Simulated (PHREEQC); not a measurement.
## Geothermal or formation water (model solution)

A made-up water analysis in mmol/kgw, 60 °C, pH 7.05, pe 1.2: Na 586; K 2.6; Ca 9.03; Mg 7.43; Cl 570; S(6) 16.5; Alkalinity (meq/kgw) 1.31; Sr 1.22.

Valence states are taken as typed.

Equilibrium calculation in PHREEQC: ion-association model, phreeqc.dat.

| Item | Result |
|---|---|
| ionic strength | 0.629 mol/kgw |
| activity of water | 0.980 |
| specific conductance | 96100 µS/cm |
| density | 1.008 g/cm³ |
| charge-balance error | 1.6 % |

```tsv
species	molality	activity	log γ
Na+	0.580	0.405	-0.156
Cl-	0.570	0.351	-0.210
SO4-2	0.00897	0.00152	-0.770
Ca+2	0.00842	0.00193	-0.641
Mg+2	0.00626	0.00165	-0.579
NaSO4-	0.00568	0.00377	-0.178
K+	0.00256	0.00156	-0.215
MgSO4	0.00114	0.00132	0.063
```

Precipitation was switched off in this run. The solution is supersaturated, for example in Celestite, so a real one may precipitate; this is no full list. Species that the database lacks are ignored. At this temperature some constants are extrapolated from 25 °C, and those without enthalpy data are left unchanged.
